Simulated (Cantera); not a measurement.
A perfectly stirred reactor is fed with C2H6 : O2 : N2 : H2 = 0.016 : 0.0024 : 1 : 0.065 (molar parts), at 1000000 Pa; it is held at 1525 K, and followed from long to short residence time.

Model: GRI-Mech 3.0 (53 species, 325 reactions), integrated in Cantera. GRI-Mech 3.0 stops at C3 and has no aromatics, soot or wall deposition, so with more carbon than oxygen in the feed, carbon stays in small species such as C2H2 where larger ones or solid carbon would form.

x: mole fraction; the columns are a selection and need not sum to one.

| τ (s) | x C2H6 | x O2 | x H2O2 | x HO2 | x CH2O | x H2O |
|---|---|---|---|---|---|---|
| 14 | 5.91e-6 | 8.01e-7 | 1.04e-11 | 2.99e-10 | 6.91e-9 | 0.00158 |
| 5.6 | 6.54e-6 | 1.98e-6 | 2.61e-11 | 7.56e-10 | 1.41e-8 | 0.00207 |
| 2.3 | 7.88e-6 | 4.70e-6 | 6.32e-11 | … | 3.02e-8 | 0.00237 |
| 0.94 | 1.09e-5 | 1.08e-5 | 1.50e-10 | … | 6.72e-8 | 0.00252 |
| 0.38 | 1.75e-5 | 2.36e-5 | 3.50e-10 | … | 1.47e-7 | 0.00258 |
| 0.16 | 3.01e-5 | 4.50e-5 | 7.53e-10 | … | 2.94e-7 | 0.00255 |
| 0.064 | 5.48e-5 | 7.99e-5 | 1.61e-9 | … | 5.61e-7 | 0.00246 |
| 0.026 | 9.80e-5 | 0.000130 | 3.26e-9 | … | 9.99e-7 | 0.00232 |
| 0.011 | 0.000169 | 0.000198 | 6.15e-9 | … | 1.69e-6 | 0.00217 |
| 0.0044 | 0.000304 | 0.000307 | 1.16e-8 | … | 2.97e-6 | 0.00198 |
| 0.0018 | 0.000547 | 0.000463 | 2.06e-8 | … | 5.21e-6 | 0.00176 |

### Question
Fill in the missing entries.

### Answer

- 2.3, x HO2: 1.84e-9
- 0.94, x HO2: 4.38e-9
- 0.38, x HO2: 1.02e-8
- 0.16, x HO2: 2.20e-8
- 0.064, x HO2: 4.71e-8
- 0.026, x HO2: 9.54e-8
- 0.011, x HO2: 1.80e-7
- 0.0044, x HO2: 3.42e-7
- 0.0018, x HO2: 6.15e-7
